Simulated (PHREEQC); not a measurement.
0.023 g of hydrous ferric oxide (600 m²/g; 0.2 weak and 0.005 strong sites per Fe, Dzombak-Morel constants, diffuse double layer) in 1 kg of water with 0.01 mol/kgw of an inert sodium salt and 9.5e-05 mmol/kgw NiCl2, 0.041 mmol/kgw MgCl2 and 0.00091 mmol/kgw SrCl2, at 25 °C; the pH is set by adding NaOH or the inert anion's acid. Oxygen is held at 0.21 atm. The system is closed to CO2. Nothing may precipitate in this run.

Base run: PHREEQC, ion-association model, wateq4f.dat. Each further column changes one thing. The table gives Ni sorbed (%).

| pH | base | no electrostatic term (-no_edl) | background salt from 0.01 to 0.001 mol/kgw | oxide from 0.023 to 0.11 g/kgw | 0.00011 mol/kgw CdCl2 added |
|---|---|---|---|---|---|
| 4 | 0.0 | 0.0 | 0.0 | 0.0 | 0.0 |
| 4.75 | 0.0 | 0.0 | 0.0 | 0.1 | 0.0 |
| 5.5 | 0.3 | 1.1 | 0.2 | 1.3 | 0.2 |
| 5.88 | 1.3 | 5.6 | 1.2 | 5.8 | 0.6 |
| 6.62 | 22.4 | 59.5 | 23.8 | 58.2 | 2.2 |
| 7.38 | 88.2 | 96.1 | 90.0 | 97.4 | 15.7 |
| 8.12 | 99.4 | 99.5 | 99.5 | 99.9 | 34.9 |
| 8.5 | 99.8 | 99.8 | 99.8 | 100.0 | 40.0 |
| 9.25 | 99.9 | 99.9 | 99.9 | 100.0 | 39.2 |
| 10 | 99.8 | 99.4 | 99.8 | 100.0 | 14.5 |

 In at least one series the solution becomes supersaturated in solids that the run did not let form, among them Cd(OH)2, Ni(OH)2.
